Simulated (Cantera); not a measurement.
A freely propagating, adiabatic, planar premixed flame of C2H6 : O2 : N2 = 1 : 4.38 : 16.4 (molar parts), unburnt at 575 K and 1000000 Pa; mixture-averaged transport, grid criteria slope 0.08 and curve 0.16, no radiation.

Detailed kinetics in Cantera: GRI-Mech 3.0 (53 species, 325 reactions). Burning velocities carry a grid error of a few per cent, more on coarse grids.

How do the results move with these cheaper or finer settings: unity-Lewis-number transport; multicomponent transport; multicomponent+Soret transport; grid criteria slope 0.5, curve 1; grid criteria slope 0.25, curve 0.5; grid criteria slope 0.03, curve 0.06?


| setting | laminar burning velocity | thermal thickness | peak x(C2H4) | peak x(CH4) | grid points |
|---|---|---|---|---|---|
| as above | 54.6 cm/s | 0.0546 mm | 0.00570 | 0.00118 | 142 |
| unity-Lewis-number transport | 50.5 cm/s | 0.0545 mm | 0.00423 | 0.000916 | 143 |
| multicomponent transport | 55.3 cm/s | 0.0551 mm | 0.00576 | 0.00119 | 143 |
| multicomponent+Soret transport | 54.8 cm/s | 0.0553 mm | 0.00578 | 0.00115 | 143 |
| grid criteria slope 0.5, curve 1 | 60.8 cm/s | 0.0593 mm | 0.00562 | 0.00120 | 36 |
| grid criteria slope 0.25, curve 0.5 | 57.2 cm/s | 0.0557 mm | 0.00575 | 0.00119 | 66 |
| grid criteria slope 0.03, curve 0.06 | 53.4 cm/s | 0.0543 mm | 0.00569 | 0.00116 | 391 |
The base run took very roughly 20 core-seconds.
Unity Lewis numbers drop preferential diffusion, which matters most where H2 and H carry the flame; Soret adds thermal diffusion.
